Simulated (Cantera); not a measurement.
**Ignition delay**

Mixture: 3.73 % C2H4, 14.6 % O2, 81.7 % N2, at 1000000 Pa, adiabatic and at constant pressure. Ignition delay is the time to a rise of 400 K.

Model: GRI-Mech 3.0 (53 species, 325 reactions), integrated in Cantera. GRI-Mech 3.0 was tuned for natural gas; its chemistry of ethylene as a main component is partial and can be far from experiment.

```tsv
T0 (K)	delay (ms)
1173	2.30
1248	0.365
1323	0.0717
1398	0.0196
1473	0.00922
1548	0.00564
1623	0.00390
1698	0.00289
1773	0.00224
```

```yaml
apparent activation energy between 1623 and 1773 K: 88 kJ/mol
```
